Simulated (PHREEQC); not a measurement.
PHREEQC input (ion-association model, phreeqc.dat):

```
SOLUTION 1
  temp 25
  units mmol/kgw
  pH 7 charge
  Cl 64
  Cu(2) 32
  S(6) 0.063
  Na 0.126
END
```

Output (species under 1e-12 mol/kgw left out):

```
Initial solution 1.

-----------------------------Solution composition------------------------------

	Elements           Molality       Moles

	Cl                6.400e-02   6.400e-02
	Cu(2)             3.200e-02   3.200e-02
	Na                1.260e-04   1.260e-04
	S(6)              6.300e-05   6.300e-05

----------------------------Description of solution----------------------------

                                       pH  =   4.494      Charge balance
                                       pe  =   4.000
    Specific Conductance (µS/cm,  25°C)  = 6288
                        Density (g/cm³)  =   1.00098
                               Volume (L)  =   1.00333
                        Activity of water  =   0.998
                 Ionic strength (mol/kgw)  =   9.186e-02
                       Mass of water (kg)  =   1.000e+00
                 Total alkalinity (eq/kg)  =   5.900e-13
                       Temperature (°C)  =  25.00
                  Electrical balance (eq)  =   1.076e-12
 Percent error, 100*(Cat-|An|)/(Cat+|An|)  =   0.00
                               Iterations  =   8
                                  Total H  = 1.110125e+02
                                  Total O  = 5.550651e+01

----------------------------Distribution of species----------------------------

                                               Log       Log       Log    mole V
   Species          Molality    Activity  Molality  Activity     Gamma  cm³/mol

   H+              3.869e-05   3.207e-05    -4.412    -4.494    -0.082      0.00
   OH-             4.103e-10   3.152e-10    -9.387    -9.501    -0.115     -3.75
   H2O             5.551e+01   9.984e-01     1.744    -0.001     0.000     18.07
Cl            6.400e-02
   Cl-             6.189e-02   4.782e-02    -1.208    -1.320    -0.112     18.33
   CuCl+           2.033e-03   1.576e-03    -2.692    -2.802    -0.111      0.93
   CuCl2           3.963e-05   4.048e-05    -4.402    -4.393     0.009     31.02
   CuCl3-          8.859e-09   6.868e-09    -8.053    -8.163    -0.111     (0)
   CuCl4-2         4.259e-12   1.646e-12   -11.371   -11.784    -0.413     (0)
Cu(2)         3.200e-02
   Cu+2            2.986e-02   1.225e-02    -1.525    -1.912    -0.387    -25.97
   CuCl+           2.033e-03   1.576e-03    -2.692    -2.802    -0.111      0.93
   CuCl2           3.963e-05   4.048e-05    -4.402    -4.393     0.009     31.02
   CuSO4           3.047e-05   3.112e-05    -4.516    -4.507     0.009     13.09
   Cu2(OH)2+2      1.667e-05   6.361e-06    -4.778    -5.196    -0.418     (0)
   CuOH+           4.918e-06   3.813e-06    -5.308    -5.419    -0.111     (0)
   Cu(OH)2         2.428e-07   2.480e-07    -6.615    -6.605     0.009     (0)
   CuCl3-          8.859e-09   6.868e-09    -8.053    -8.163    -0.111     (0)
   CuCl4-2         4.259e-12   1.646e-12   -11.371   -11.784    -0.413     (0)
Na            1.260e-04
   Na+             1.260e-04   9.953e-05    -3.900    -4.002    -0.102     -1.11
   NaSO4-          7.826e-09   6.209e-09    -8.106    -8.207    -0.101     16.19
S(6)          6.300e-05
   SO4-2           3.247e-05   1.245e-05    -4.488    -4.905    -0.416     15.54
   CuSO4           3.047e-05   3.112e-05    -4.516    -4.507     0.009     13.09
   HSO4-           4.937e-08   3.880e-08    -7.307    -7.411    -0.105     40.53
   NaSO4-          7.826e-09   6.209e-09    -8.106    -8.207    -0.101     16.19

------------------------------Saturation indices-------------------------------

  Phase               SI** log IAP   log K(298 K,   1 atm)

  H2(g)           -17.04    -20.14   -3.10  H2
  H2O(g)           -1.50     -0.00    1.50  H2O
  Halite           -6.89     -5.32    1.57  NaCl
  O2(g)           -49.21    -52.11   -2.89  O2

**For a gas, SI = log10(fugacity). Fugacity = pressure * phi / 1 atm.
  For ideal gases, phi = 1.
```

No solid was allowed to form. Rows of some solids may be left out of the saturation table. The pe isn't typed and stays at its default of 4, so the indices of metals, sulfur and redox gases mean little.
